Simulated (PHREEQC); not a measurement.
0.25 mol of Quartz (SiO2) reacts with 1 kg of water at 80 °C by the database's rate law, with 16 m² per mol, salt factor 1. Oxygen is held at 0.21 atm. No CO2 enters from the air. Precipitation was switched off in this run.

Base run: PHREEQC, ion-association model, phreeqc.dat. Each further column changes one thing. The table gives dissolved Si (mol/kgw).

```tsv
time (s)	base	surface area ten times larger	temperature from 80 to 95 °C
2000	4.64e-8	4.63e-7	1.62e-7
5020	1.16e-7	1.16e-6	4.06e-7
20000	4.64e-7	4.62e-6	1.61e-6
79600	1.84e-6	1.81e-5	6.40e-6
200000	4.62e-6	4.43e-5	1.60e-5
502000	1.15e-5	0.000104	3.94e-5
2000000	4.43e-5	0.000304	0.000145
```

Away from 25 °C the constants follow the database's enthalpies or fits; those with neither stay at their 25 °C values.
